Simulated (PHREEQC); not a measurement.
0.14 mol of Pyrite (FeS2) reacts with 1 kg of water at 25 °C by the database's rate law, with log area 1.7 (m² per mol), exponents 0.67, 0.5 (O2) and -0.11 (H+). Oxygen is held at 0.21 atm. CO2 from the air is kept out. Precipitation was switched off in this run.

The numbers come from PHREEQC with the ion-association model, phreeqc.dat.

**Question.** Predict pH, dissolved Fe (mol/kgw), dissolved S (mol/kgw) at time (s) = 600000, 1510000, 6000000.

**Answer.** 
```json
[
 {"time (s)": "600000", "pH": "2.91", "dissolved Fe (mol/kgw)": "0.000992", "dissolved S (mol/kgw)": "0.00198"},
 {"time (s)": "1510000", "pH": "2.66", "dissolved Fe (mol/kgw)": "0.00233", "dissolved S (mol/kgw)": "0.00466"},
 {"time (s)": "6000000", "pH": "2.26", "dissolved Fe (mol/kgw)": "0.00823", "dissolved S (mol/kgw)": "0.0165"}
]
```

Along this series the solution becomes supersaturated in solids that the run did not let form, among them Fe(OH)3(a).
